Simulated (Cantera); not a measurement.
A Cantera script and what it prints.

```python
import numpy as np
import cantera as ct

gas_names = """
    OH N2O H2O NH3 H2O2 NO
""".split()
cond_names = """
    CrN(s) Cr2N(s) Cr2O3(s) Cr2O3(L) Cr(cr) Cr(L)
""".split()


# ... load() reads the species with a 1 bar reference pressure and builds the phases ...
species = {s.name: s for s in load("nasa_gas.yaml", gas_names) + load("nasa_condensed.yaml", cond_names)}
# Each term lists the table entries of one substance; the one whose range holds T is used.
reactions = {
    '4 CrN + 2 OH(g) = N2O(g) + 2 Cr2N + H2O(g)':
        [(-4, ['CrN(s)']), (-2, ['OH']), (1, ['N2O']), (2, ['Cr2N(s)']), (1, ['H2O'])],
    '2 Cr2O3 + 2 NH3(g) = 2 Cr + 2 CrN + 3 H2O2(g)':
        [(-2, ['Cr2O3(s)', 'Cr2O3(L)']), (-2, ['NH3']), (2, ['Cr(cr)', 'Cr(L)']), (2, ['CrN(s)']), (3, ['H2O2'])],
    'Cr2O3 + 4 N2O(g) = Cr2N + 7 NO(g)':
        [(-1, ['Cr2O3(s)', 'Cr2O3(L)']), (-4, ['N2O']), (1, ['Cr2N(s)']), (7, ['NO'])],
}


def pick(names, T):
    return next(species[n] for n in names if species[n].thermo.min_temp <= T <= species[n].thermo.max_temp)


results = []
for label, terms in reactions.items():
    print(label)
    print("     T/K   dH/kJ  dS/(J/K)   dG/kJ   log10 K")
    for T in [300, 1223, 1273, 1323, 1373, 1423, 1473, 1523]:
        used = [(nu, pick(names, T)) for nu, names in terms]
        dH = sum(nu * s.thermo.h(T) for nu, s in used) / 1e6
        dS = sum(nu * s.thermo.s(T) for nu, s in used) / 1e3
        dG = dH - T * dS / 1e3
        logK = -dG * 1e6 / (ct.gas_constant * T * np.log(10))
        results.append((label, T, dH, dS, dG, logK, [s.name for _, s in used]))
        print(f"{T:8g} {dH:8.1f} {dS:8.1f} {dG:8.1f} {logK:8.2f}")
```

It prints:

```
4 CrN + 2 OH(g) = N2O(g) + 2 Cr2N + H2O(g)
     T/K   dH/kJ  dS/(J/K)   dG/kJ   log10 K
     300    -20.9     22.0    -27.5     4.79
    1223    -30.3     -2.2    -27.7     1.18
    1273    -29.6     -1.6    -27.6     1.13
    1323    -28.8     -1.0    -27.5     1.09
    1373    -27.9     -0.3    -27.5     1.04
    1423    -26.9      0.4    -27.5     1.01
    1473    -25.8      1.1    -27.5     0.98
    1523    -24.7      1.9    -27.6     0.95
2 Cr2O3 + 2 NH3(g) = 2 Cr + 2 CrN + 3 H2O2(g)
     T/K   dH/kJ  dS/(J/K)   dG/kJ   log10 K
     300   1718.5    279.9   1634.5  -284.59
    1223   1706.6    258.6   1390.3   -59.38
    1273   1706.4    258.5   1377.4   -56.52
    1323   1706.4    258.5   1364.4   -53.87
    1373   1706.5    258.5   1351.5   -51.42
    1423   1706.6    258.6   1338.6   -49.13
    1473   1706.9    258.8   1325.6   -47.01
    1523   1707.2    259.0   1312.7   -45.02
Cr2O3 + 4 N2O(g) = Cr2N + 7 NO(g)
     T/K   dH/kJ  dS/(J/K)   dG/kJ   log10 K
     300   1322.0    580.3   1147.9  -199.87
    1223   1308.4    563.1    619.7   -26.47
    1273   1307.5    562.4    591.5   -24.27
    1323   1306.7    561.8    563.4   -22.24
    1373   1305.9    561.2    535.3   -20.37
    1423   1305.1    560.7    507.3   -18.62
    1473   1304.4    560.1    479.3   -17.00
    1523   1303.7    559.7    451.3   -15.48
```

Standard-state values (1 bar) from the NASA 1993 polynomials, evaluated with Cantera. Condensed species are held in their standard states even where they would react or evaporate.
